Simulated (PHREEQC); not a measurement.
Dissolve 0.0024 mol/kgw H3AsO4, 0.025 mol/kgw NaHCO3 and 0.16 mol/kgw H2SO4 at 25 °C. Closed to the air; pH follows from the charge balance.

Equilibrium calculation in PHREEQC: ion-association model, wateq4f.dat.

Q: The ionic strength comes out as 0.213 mol/kgw. What activity coefficients do NaSO4-, H2AsO4-, Na+, HSO4-, SO4-2 get?

A: NaSO4- 0.74, H2AsO4- 0.74, Na+ 0.74, HSO4- 0.72, SO4-2 0.29.

Precipitation was switched off in this run. Complexes and solids missing from the database can't appear.
